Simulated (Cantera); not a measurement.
## Thermodynamics of fluorocarbon and chlorocarbon gases, feed CH₃Cl + Si

Input: 1 mol CH₃Cl, a varied amount of Si, at 750 Torr.

Cantera equilibrium calculation (NASA polynomials, part measured and part estimated; ideal gas, pure solids and liquids). Candidate condensed phases: C, C₆H₆, C₇H₈, C₈H₁₈, Si, SiC; 109 gas species. The tables' values for SiCl₃ are old estimates. Equilibrium is a limit: real reactors are often held back by kinetics, nucleation or transport.

Stable condensed phases:

```
T in K \ n(Si) in mol
         0.019 0.025 0.033 0.043 0.057 0.075 0.098  0.13  0.17  0.22  0.29  0.38
   2200      A     A     A     A     A     A     A     B     B     B     B     B
   2150      A     A     A     A     A     A     A     B     B     B     B     B
   2100      A     A     A     A     A     A     A     B     B     B     B     B
   2050      A     A     A     A     A     A     B     B     B     B     B     B
   2000      A     A     A     A     A     A     B     B     B     B     B     B
   1950      A     A     A     A     A     A     B     B     B     B     B     B
   1900      A     A     A     A     A     A     B     B     B     B     B     B
   1850      A     A     A     A     A     B     B     B     B     B     B     B
   1800      A     A     A     A     A     B     B     B     B     B     B     B
```

A: C; B: C + SiC.
